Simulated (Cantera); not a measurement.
Mixture: C2H4 : O2 : N2 = 1 : 1.76 : 6.64 (molar parts), at 1.00 atm, adiabatic and at constant volume. Ignition delay is the time to a rise of 400 K.

Detailed kinetics in Cantera: GRI-Mech 3.0 (53 species, 325 reactions). GRI-Mech 3.0 was tuned for natural gas; its chemistry of ethylene as a main component is partial and can be far from experiment. Where the delays flatten at high temperature, the 400 K rule measures the pace of heat release, not the induction time.

Question: What does this change do: pressure from 1.00 atm to 14.8 atm?

Answer: 
| quantity | before | after |
|---|---|---|
| delay at 1300 K | 99.0 µs | 0.101 ms |
| delay at 1400 K | 44.2 µs | 15.3 µs |
| delay at 1500 K | 26.2 µs | 4.10 µs |
| delay at 1600 K | 17.6 µs | 1.93 µs |
| delay at 1700 K | 12.7 µs | 1.18 µs |
| apparent activation energy between 1600 and 1700 K | 73 kJ/mol | 110 kJ/mol |
The pressure lies above the range GRI-Mech 3.0 was tuned for (to about 10 atm).

Question: What does this change do: 0.012 parts H2 added?

Answer: 
| quantity | before | after |
|---|---|---|
| delay at 1300 K | 99.0 µs | 86.1 µs |
| delay at 1400 K | 44.2 µs | 41.4 µs |
| delay at 1500 K | 26.2 µs | 25.3 µs |
| delay at 1600 K | 17.6 µs | 17.3 µs |
| delay at 1700 K | 12.7 µs | 12.6 µs |
| apparent activation energy between 1600 and 1700 K | 73 kJ/mol | 72 kJ/mol |
